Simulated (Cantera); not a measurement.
## Ignition delay

Mixture: 10.3 % C2H4, 16.3 % O2, 73.4 % N2, equivalence ratio 1.9, at 1.00 bar, adiabatic and at constant pressure. Ignition delay is the time to a rise of 400 K.

Computed with Cantera and GRI-Mech 3.0 (53 species, 325 reactions). GRI-Mech 3.0 was tuned for natural gas; its chemistry of ethylene as a main component is partial and can be far from experiment.

```
T0 (K)  delay (ms)
------  ----------
1050          65.5
1100          11.1
1150          2.25
1200         0.595
1250         0.213
1300         0.110
1350        0.0705
1400        0.0502
1450        0.0382
```

| Item | Value |
|---|---|
| apparent activation energy between 1350 and 1450 K | 100 kJ/mol |
